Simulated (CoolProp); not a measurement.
A single-stage vapour-compression cycle with the fluid: evaporating at 210.15 K (dew point), condensing at 243.15 K (bubble point), superheat 8 K, subcooling 8 K, compressor efficiency 0.7, no pressure losses. The same conditions are run with several fluids, on thermodynamics alone (safety and materials aside).

Values from CoolProp's reference Helmholtz-energy equation of state of each fluid (R407C: Lemmon 2003; R1234yf: Lemmon 2022; R404A: Lemmon 2003; nitrous oxide: Lemmon 2006; R134a: Tillner-Roth 1994; R13: Platzer 1990). The equations of Platzer and Polt are older, rougher fits. Blends and air are pseudo-pure fits.

```tsv
fluid	cooling COP	pressure ratio	discharge temperature (K)	refrigerating effect (kJ/kg)	volumetric capacity (kJ/m³)
R407C	?	8.19	313.8	231	?
R1234yf	4.15	5.65	273.4	174	194
R404A	?	5.20	281.5	186	408
nitrous oxide	3.82	3.50	317.7	306	2970
R134a	?	?	288.9	214	159
R13	3.95	3.41	277.8	?	1830
```

Task: What belongs in the gaps?

Result: 
- R407C, cooling COP: 3.23
- R407C, volumetric capacity (kJ/m³): 254
- R404A, cooling COP: 3.98
- R134a, cooling COP: 4.11
- R134a, pressure ratio: 6.47
- R13, refrigerating effect (kJ/kg): 120
